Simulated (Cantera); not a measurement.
A perfectly stirred reactor is fed with C2H4 : O2 : N2 = 0.019 : 0.004 : 1 (molar parts), equivalence ratio 14, at 1.38 atm; it is held at 973 K, and followed from long to short residence time.

Model: GRI-Mech 3.0 (53 species, 325 reactions), integrated in Cantera. GRI-Mech 3.0 was tuned for natural gas; its chemistry of ethylene as a main component is partial and can be far from experiment. GRI-Mech 3.0 stops at C3 and has no aromatics, soot or wall deposition, so with more carbon than oxygen in the feed, carbon stays in small species such as C2H2 where larger ones or solid carbon would form.

### Question
What does this change do: O2 0.004 to 0.0022 parts?

### Answer
| quantity | before | after |
|---|---|---|
| x(C2H4) at τ = 5.90 s | 0.0128 | 0.0143 |
| x(O2) at τ = 5.90 s | 6.89e-5 | 3.59e-5 |
| x(CH2) at τ = 5.90 s | 1.62e-10 | 1.78e-10 |
| x(CH3) at τ = 5.90 s | 7.28e-7 | 5.42e-7 |
| x(H) at τ = 5.90 s | 3.24e-8 | 2.46e-8 |
| x(C2H4) at τ = 87.0 ms | 0.0153 | 0.0166 |
| x(O2) at τ = 87.0 ms | 0.000760 | 0.000476 |
| x(CH2) at τ = 87.0 ms | 1.91e-9 | 1.41e-9 |
| x(CH3) at τ = 87.0 ms | 3.91e-6 | 3.13e-6 |
| x(H) at τ = 87.0 ms | 2.49e-7 | 1.71e-7 |

### Question
What does this change do: pressure from 1.38 atm to 1.00 atm?

### Answer
| quantity | before | after |
|---|---|---|
| x(C2H4) at τ = 5.90 s | 0.0128 | 0.0127 |
| x(O2) at τ = 5.90 s | 6.89e-5 | 8.20e-5 |
| x(CH2) at τ = 5.90 s | 1.62e-10 | 2.50e-10 |
| x(CH3) at τ = 5.90 s | 7.28e-7 | 9.36e-7 |
| x(H) at τ = 5.90 s | 3.24e-8 | 4.57e-8 |
| x(C2H4) at τ = 87.0 ms | 0.0153 | 0.0155 |
| x(O2) at τ = 87.0 ms | 0.000760 | 0.000894 |
| x(CH2) at τ = 87.0 ms | 1.91e-9 | 2.61e-9 |
| x(CH3) at τ = 87.0 ms | 3.91e-6 | 4.93e-6 |
| x(H) at τ = 87.0 ms | 2.49e-7 | 3.42e-7 |
